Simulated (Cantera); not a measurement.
Charge: 1 mol SiC, 2.5 mol N2O, 22 mol H2, held at 75.0 Torr.

These are equilibrium values from Cantera (NASA tables, ideal gas, pure condensed phases), not measurements of a reactor. Candidate condensed phases: C, C6H6, C7H8, C8H18, H2O, Si, SiC, SiO2, Si2N2O, Si3N4; 151 gas species. Mutual solubility and eutectic melting of coexisting phases are not modelled. The tables hold silica as quartz up to 1696 K and as liquid above; real silica turns to tridymite and cristobalite and melts near 1996 K. Equilibrium is a limit: real reactors are often held back by kinetics, nucleation or transport.

Over these rows the condensed part is SiO2(β-quartz) + Si2N2O(s). Partial pressures as log10 of bar:

```csv
T (K),1000/T (1/K),log p SiO,log p H2,log p N2,log p CO
1275,0.7843,-8.07,-1.06,-2.04,-2.41
1325,0.7547,-7.29,-1.06,-2.04,-2.41
1375,0.7273,-6.57,-1.06,-2.04,-2.40
1425,0.7018,?,-1.06,-2.04,-2.40
1475,0.6780,-5.27,-1.06,-2.04,-2.40
1525,0.6557,-4.69,-1.06,-2.04,-2.40
```

Q: Fit log p(SiO) = a + b·(1000/T) to the five rows, give the apparent enthalpy, and predict the row at 1425 K.

A: Means: 1000/T = 0.7200, log p = -6.378. Sxy = -0.296918, Sxx = 0.0112904, so b = -26.30 and a = -6.378 − (-26.30)×0.7200 = 12.56.
Apparent enthalpy: −19.145 × (-26.30) = 504 kJ/mol. With the condensed phases at unit activity, 1/3 SiO2(β-quartz) + 1/3 Si2N2O(s) = SiO(g) + 1/3 N2(g) links this pressure to the main gases: over the six rows their terms move log p by +0.00 in all, so the slope is close to that reaction's ΔH°. The five rows lie within 0.01 of the line.
Prediction at 1425 K: 12.56 + (-26.30)×0.7018 = -5.90. The computed value is -5.89, 0.01 from the line.
